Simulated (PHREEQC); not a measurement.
PHREEQC input (ion-association model, wateq4f.dat):

```
SOLUTION 1
  temp 25
  units mmol/kgw
  pH 3.79
  pe 8.6
  Na 14.1
  K 0.0308
  Ca 2.35
  Mg 0.746
  Cl 3.94
  S(6) 8.61
  Mn(2) 0.0922
END
```

Output (species under 1e-10 mol/kgw left out):

```
Initial solution 1.

-----------------------------Solution composition------------------------------

	Elements           Molality       Moles

	Ca                2.350e-03   2.350e-03
	Cl                3.940e-03   3.940e-03
	K                 3.080e-05   3.080e-05
	Mg                7.460e-04   7.460e-04
	Mn(2)             9.220e-05   9.220e-05
	Na                1.410e-02   1.410e-02
	S(6)              8.610e-03   8.610e-03

----------------------------Description of solution----------------------------

                                       pH  =   3.790
                                       pe  =   8.600
                        Activity of water  =   1.000
                 Ionic strength (mol/kgw)  =   2.817e-02
                       Mass of water (kg)  =   1.000e+00
                 Total alkalinity (eq/kg)  =  -2.582e-04
                       Temperature (°C)  =  25.00
                  Electrical balance (eq)  =  -3.946e-04
 Percent error, 100*(Cat-|An|)/(Cat+|An|)  =  -1.06
                               Iterations  =   4
                                  Total H  = 1.110127e+02
                                  Total O  = 5.554066e+01

----------------------------Distribution of species----------------------------

                                               Log       Log       Log    mole V
   Species          Molality    Activity  Molality  Activity     Gamma  cm³/mol

   H+              1.850e-04   1.622e-04    -3.733    -3.790    -0.057      0.00
   H2O             5.551e+01   9.995e-01     1.744    -0.000     0.000     18.07
Ca            2.350e-03
   Ca+2            1.651e-03   8.992e-04    -2.782    -3.046    -0.264     (0)
   CaSO4           6.987e-04   7.032e-04    -3.156    -3.153     0.003     (0)
   CaHSO4+         7.832e-07   6.682e-07    -6.106    -6.175    -0.069     (0)
Cl            3.940e-03
   Cl-             3.939e-03   3.343e-03    -2.405    -2.476    -0.071     (0)
   MnCl+           5.822e-07   4.988e-07    -6.235    -6.302    -0.067     (0)
   MnCl2           7.232e-10   7.279e-10    -9.141    -9.138     0.003     (0)
K             3.080e-05
   K+              2.998e-05   2.544e-05    -4.523    -4.594    -0.071     (0)
   KSO4-           8.157e-07   7.007e-07    -6.088    -6.154    -0.066     (0)
Mg            7.460e-04
   Mg+2            4.957e-04   2.742e-04    -3.305    -3.562    -0.257     (0)
   MgSO4           2.503e-04   2.520e-04    -3.601    -3.599     0.003     (0)
Mn(2)         9.220e-05
   Mn+2            6.625e-05   3.663e-05    -4.179    -4.436    -0.257     (0)
   MnSO4           2.537e-05   2.553e-05    -4.596    -4.593     0.003     (0)
   MnCl+           5.822e-07   4.988e-07    -6.235    -6.302    -0.067     (0)
   MnCl2           7.232e-10   7.279e-10    -9.141    -9.138     0.003     (0)
Na            1.410e-02
   Na+             1.383e-02   1.182e-02    -1.859    -1.927    -0.068     (0)
   NaSO4-          2.704e-04   2.323e-04    -3.568    -3.634    -0.066     (0)
S(6)          8.610e-03
   SO4-2           7.291e-03   3.920e-03    -2.137    -2.407    -0.270     (0)
   CaSO4           6.987e-04   7.032e-04    -3.156    -3.153     0.003     (0)
   NaSO4-          2.704e-04   2.323e-04    -3.568    -3.634    -0.066     (0)
   MgSO4           2.503e-04   2.520e-04    -3.601    -3.599     0.003     (0)
   HSO4-           7.238e-05   6.181e-05    -4.140    -4.209    -0.069     (0)
   MnSO4           2.537e-05   2.553e-05    -4.596    -4.593     0.003     (0)
   KSO4-           8.157e-07   7.007e-07    -6.088    -6.154    -0.066     (0)
   CaHSO4+         7.832e-07   6.682e-07    -6.106    -6.175    -0.069     (0)

------------------------------Saturation indices-------------------------------

  Phase               SI** log IAP   log K(298 K,   1 atm)

  Birnessite      -15.68     27.92   43.60  MnO2
  Brucite         -12.82      4.02   16.84  Mg(OH)2
  Epsomite         -3.83     -5.97   -2.14  MgSO4:7H2O
  Gypsum           -0.87     -5.45   -4.58  CaSO4:2H2O
  H2(g)           -24.78    -27.93   -3.15  H2
  H2O(g)           -1.51     -0.00    1.51  H2O
  Halite           -5.99     -4.40    1.58  NaCl
  Hausmannite     -26.82     34.21   61.03  Mn3O4
  Manganite        -9.81     15.53   25.34  MnOOH
  Mirabilite       -5.15     -6.26   -1.11  Na2SO4:10H2O
  MnCl2:4H2O      -12.10     -9.39    2.71  MnCl2:4H2O
  MnSO4            -9.51     -6.84    2.67  MnSO4
  Nsutite         -14.64     27.92   42.56  MnO2
  O2(g)           -33.63    -36.52   -2.89  O2
  Portlandite     -18.27      4.53   22.80  Ca(OH)2
  Pyrochroite     -12.06      3.14   15.20  Mn(OH)2
  Pyrolusite      -13.46     27.92   41.38  MnO2
  Thenardite       -6.08     -6.26   -0.18  Na2SO4

**For a gas, SI = log10(fugacity). Fugacity = pressure * phi / 1 atm.
  For ideal gases, phi = 1.
```

Precipitation was switched off in this run. Complexes and solids missing from the database can't appear. Rows of some solids may be left out of the saturation table.
